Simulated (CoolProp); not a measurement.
The fluid at 206.08 K and 0.651 MPa (liquid) is heated at constant pressure to 242.3 K. The same conditions are run with several fluids, on thermodynamics alone (safety and materials aside).

The numbers come from the reference Helmholtz-energy equation of state of each fluid (chlorine: Thol 2021; R507A: Lemmon 2003; isopentane: Lemmon 2006; R125: Lemmon 2005; isohexane: Lemmon 2006) in CoolProp. Blends and air are pseudo-pure fits.

| fluid | heat (kJ/kg) | final density (kg/m³) |
|---|---|---|
| chlorine | 34.0 | (withheld) |
| R507A | 44.8 | 1270 |
| isopentane | 70.2 | (withheld) |
| R125 | 40.3 | 1450 |
| isohexane | 69.6 | (withheld) |

**Question.** Some entries are withheld; supply them.

**Answer.** 
- chlorine, final density (kg/m³): 1560
- isopentane, final density (kg/m³): 669
- isohexane, final density (kg/m³): 699
